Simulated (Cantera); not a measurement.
A perfectly stirred reactor is fed with C2H4 : O2 : N2 = 1 : 2.14 : 8.06 (molar parts), at 11.0 bar; it is adiabatic with a 398 K inlet, and is followed from long to short residence time, starting on the burning branch (τ in s: 0.075, 0.031, 0.012, 0.005, 0.002, 0.00083, 0.00033, 0.00014, 5.5e-05, 2.2e-05, 9e-06, 3.7e-06).

Detailed kinetics in Cantera: GRI-Mech 3.0 (53 species, 325 reactions). GRI-Mech 3.0 was tuned for natural gas; its chemistry of ethylene as a main component is partial and can be far from experiment.

### Question
Predict: blow-out, bracketed by the residence times tried; x(C2H4) at τ = 75.0 ms; x(O2) at τ = 75.0 ms; x(NO) at τ = 75.0 ms; x(CH2O) at τ = 75.0 ms; x(OH) at τ = 75.0 ms; x(C2H4) at τ = 0.330 ms; x(O2) at τ = 0.330 ms; x(NO) at τ = 0.330 ms; x(CH2O) at τ = 0.330 ms; x(OH) at τ = 0.330 ms.

### Answer
```json
{
 "blow_out_bracketed_by_the_residence_times_tried": "burning at 9.00 µs, out at 3.70 µs",
 "x(C2H4) at τ = 75.0 ms": "6.96e-7",
 "x(O2) at τ = 75.0 ms": "2.17e-5",
 "x(NO) at τ = 75.0 ms": "0.000131",
 "x(CH2O) at τ = 75.0 ms": "2.36e-7",
 "x(OH) at τ = 75.0 ms": "0.000417",
 "x(C2H4) at τ = 0.330 ms": "4.91e-5",
 "x(O2) at τ = 0.330 ms": "0.000971",
 "x(NO) at τ = 0.330 ms": "0.000403",
 "x(CH2O) at τ = 0.330 ms": "1.03e-5",
 "x(OH) at τ = 0.330 ms": "0.00155"
}
```
